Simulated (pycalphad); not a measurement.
CALPHAD calculation (pycalphad, COST 507 light-alloy database (1999)), 1 atm. These are 1990s assessments: newer ones move some temperatures and phases. Not assessed as a whole: an extrapolation from subsystems, which can miss ternary compounds. Diffusion is slow at the low end, where real alloys seldom reach equilibrium.

Molar enthalpy of Ti-9.127Si-13.18Fe (wt.%) in equilibrium (SER reference):

```
T (°C)  H (kJ/mol)                 phases
------  ----------  ---------------------
1977         53.72                 liquid
1897         50.25                 liquid
1817         46.78                 liquid
1737         43.30                 liquid
1657         39.83                 liquid
1617         38.09                 liquid
1577         36.36                 liquid
1497         31.28        liquid + SI3TI5
1417         26.01        liquid + SI3TI5
1337         21.25        liquid + SI3TI5
1257         16.89        liquid + SI3TI5
1177         12.87        liquid + SI3TI5
1097          3.74  bcc + SI3TI5 + liquid
1057          1.04           bcc + SI3TI5
1017         -0.27           bcc + SI3TI5
937          -2.85           bcc + SI3TI5
857          -5.39           bcc + SI3TI5
777         -10.57     SITI3 + bcc + FETI
697         -13.25     SITI3 + bcc + FETI
617         -15.82     SITI3 + bcc + FETI
537         -19.73     SITI3 + FETI + hcp
457         -22.09     SITI3 + FETI + hcp
377         -24.39     SITI3 + FETI + hcp
297         -26.64     SITI3 + FETI + hcp
```

Cooling from 1577 °C to 1057 °C, across the freezing range, releases 35.3 kJ/mol, or 771 J/g. The slope is 43 J/(mol K) in the liquid and 33 J/(mol K) just below the solidus, where it includes any heat of precipitation. Liquidus 1553 °C, solidus 1081 °C. Changes were sought between steps of 40 K, so a narrower field can be missed.

Database names, with the compositions (at.%) that they take in these runs: SI3TI5: Ti 63 Si 36; FETI: Ti 50 Fe 50; SITI3: Ti 75 Si 25.
